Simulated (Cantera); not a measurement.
**Premixed flame**

A freely propagating, adiabatic, planar premixed flame of CH4 : H2 : O2 : N2 : H2O = 1 : 0.32 : 2.53 : 6.83 : 0.99 (molar parts), equivalence ratio 0.85, unburnt at 525 K and 101000 Pa; mixture-averaged transport, grid criteria slope 0.08 and curve 0.16, no radiation.

Model: GRI-Mech 3.0 (53 species, 325 reactions), integrated in Cantera. Burning velocities carry a grid error of a few per cent, more on coarse grids.

```csv
z (mm),T (K),u (m/s),x CH4,x H2,x O2,x H2O2,x CH2O,x C2H
-0.906,525,1.31,0.0857,0.0274,0.217,<1e-8,3.43e-8,<1e-8
-0.604,526,1.31,0.0856,0.0273,0.217,1.95e-7,1.14e-6,<1e-8
-0.453,531,1.33,0.0853,0.0273,0.216,8.80e-7,6.10e-6,<1e-8
-0.302,570,1.42,0.0832,0.0271,0.214,6.53e-6,6.65e-5,<1e-8
-0.151,909,2.29,0.0641,0.0269,0.188,2.71e-5,0.000745,<1e-8
-0.0755,1320,3.35,0.0377,0.0267,0.149,1.72e-5,0.00116,<1e-8
0,1720,4.41,0.0101,0.0240,0.0979,2.19e-6,0.000827,8.62e-8
0.0755,1899,4.87,0.000915,0.0180,0.0660,7.84e-7,0.000162,8.36e-8
0.151,1958,5.00,4.44e-5,0.0148,0.0542,5.94e-7,1.03e-5,<1e-8
0.302,2029,5.14,8.60e-8,0.0134,0.0473,4.86e-7,2.38e-8,<1e-8
0.604,2116,5.33,<1e-8,0.0116,0.0431,3.70e-7,<1e-8,<1e-8
1.21,2207,5.53,<1e-8,0.00870,0.0398,2.84e-7,<1e-8,<1e-8
2.42,2281,5.68,<1e-8,0.00597,0.0370,2.46e-7,<1e-8,<1e-8
```
x: mole fraction of selected species; z is measured from the peak of heat release.

```yaml
laminar_burning_velocity: 131 cm/s
thermal_thickness: 0.302 mm
peak x(H2O2): 2.75e-5
peak x(CH2O): 0.00117
peak x(C2H): 1.40e-7
grid_points: 151
```
